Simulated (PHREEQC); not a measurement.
PHREEQC input (ion-association model, wateq4f.dat):

```
SOLUTION 1
  temp 65
  units mmol/kgw
  pH 7 charge
  F 24
  N(-3) 7
  Si 0.0035
END
```

Output (species under 1e-08 mol/kgw left out):

```
Initial solution 1.

-----------------------------Solution composition------------------------------

	Elements           Molality       Moles

	F                 2.400e-02   2.400e-02
	N(-3)             7.000e-03   7.000e-03
	Si                3.500e-06   3.500e-06

----------------------------Description of solution----------------------------

                                       pH  =   3.141      Charge balance
                                       pe  =   4.000
                        Activity of water  =   0.999
                 Ionic strength (mol/kgw)  =   7.794e-03
                       Mass of water (kg)  =   1.000e+00
                 Total alkalinity (eq/kg)  =  -1.700e-02
                       Temperature (°C)  =  65.00
                  Electrical balance (eq)  =  -3.275e-17
 Percent error, 100*(Cat-|An|)/(Cat+|An|)  =  -0.00
                               Iterations  =  19
                                  Total H  = 1.110574e+02
                                  Total O  = 5.550622e+01

----------------------------Distribution of species----------------------------

                                               Log       Log       Log    mole V
   Species          Molality    Activity  Molality  Activity     Gamma  cm³/mol

   H+              7.902e-04   7.232e-04    -3.102    -3.141    -0.038      0.00
   H2O             5.551e+01   9.995e-01     1.744    -0.000     0.000     18.37
F             2.400e-02
   HF              1.544e-02   1.546e-02    -1.811    -1.811     0.001     (0)
   F-              7.288e-03   6.583e-03    -2.137    -2.182    -0.044     (0)
   HF2-            4.952e-04   4.474e-04    -3.305    -3.349    -0.044     (0)
   H2F2            1.326e-04   1.329e-04    -3.877    -3.877     0.001     (0)
   SiF6-2          3.498e-06   2.366e-06    -5.456    -5.626    -0.170     (0)
N(-3)         7.000e-03
   NH4+            7.000e-03   6.333e-03    -2.155    -2.198    -0.043     (0)
   NH3             5.946e-08   5.946e-08    -7.226    -7.226     0.000     (0)
Si            3.500e-06
   SiF6-2          3.498e-06   2.366e-06    -5.456    -5.626    -0.170     (0)

------------------------------Saturation indices-------------------------------

  Phase               SI** log IAP   log K(338 K,   1 atm)

  Chalcedony       -5.60     -8.74   -3.14  SiO2
  Cristobalite     -5.63     -8.74   -3.11  SiO2
  H2(g)           -14.28    -17.58   -3.30  H2
  H2O(g)           -0.60     -0.00    0.60  H2O
  NH3(g)           -8.29     -7.23    1.06  NH3
  O2(g)           -42.75    -45.83   -3.08  O2
  Quartz           -5.28     -8.74   -3.46  SiO2
  Silicagel        -6.11     -8.74   -2.63  SiO2
  SiO2(a)          -6.32     -8.74   -2.42  SiO2

**For a gas, SI = log10(fugacity). Fugacity = pressure * phi / 1 atm.
  For ideal gases, phi = 1.
```

No solid was allowed to form. At this temperature some constants are extrapolated from 25 °C, and those without enthalpy data are left unchanged. SiF6-2 is the database's only silicon fluoride. Rows of some solids may be left out of the saturation table. The pe isn't typed and stays at its default of 4, so the indices of metals, sulfur and redox gases mean little. Solids whose constants lack an enthalpy keep their 25 °C log K in the table.
